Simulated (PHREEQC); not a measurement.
PHREEQC input (ion-association model, phreeqc.dat):

```
SOLUTION 1
  temp 25
  units mmol/kgw
  pH 7 charge
  Ca 0.369
END
```

Output (species under 1e-08 mol/kgw left out):

```
Initial solution 1.

-----------------------------Solution composition------------------------------

	Elements           Molality       Moles

	Ca                3.690e-04   3.690e-04

----------------------------Description of solution----------------------------

                                       pH  =  10.844      Charge balance
                                       pe  =   4.000
    Specific Conductance (µS/cm,  25°C)  = 182
                        Density (g/cm³)  =   0.99708
                               Volume (L)  =   1.00296
                        Activity of water  =   1.000
                 Ionic strength (mol/kgw)  =   1.099e-03
                       Mass of water (kg)  =   1.000e+00
                 Total alkalinity (eq/kg)  =   7.380e-04
                       Temperature (°C)  =  25.00
                  Electrical balance (eq)  =  -4.107e-13
 Percent error, 100*(Cat-|An|)/(Cat+|An|)  =  -0.00
                               Iterations  =   9
                                  Total H  = 1.110132e+02
                                  Total O  = 5.550695e+01

----------------------------Distribution of species----------------------------

                                               Log       Log       Log    mole V
   Species          Molality    Activity  Molality  Activity     Gamma  cm³/mol

   OH-             7.342e-04   7.072e-04    -3.134    -3.150    -0.016     -4.11
   H2O             5.551e+01   1.000e+00     1.744    -0.000     0.000     18.07
Ca            3.690e-04
   Ca+2            3.652e-04   3.152e-04    -3.437    -3.501    -0.064    -18.14
   CaOH+           3.794e-06   3.655e-06    -5.421    -5.437    -0.016     (0)

------------------------------Saturation indices-------------------------------

  Phase               SI** log IAP   log K(298 K,   1 atm)

  H2(g)           -29.74    -32.84   -3.10  H2
  H2O(g)           -1.50     -0.00    1.50  H2O
  O2(g)           -23.81    -26.70   -2.89  O2

**For a gas, SI = log10(fugacity). Fugacity = pressure * phi / 1 atm.
  For ideal gases, phi = 1.
```

No solid was allowed to form. Rows of some solids may be left out of the saturation table. The pe isn't typed and stays at its default of 4, so the indices of metals, sulfur and redox gases mean little.
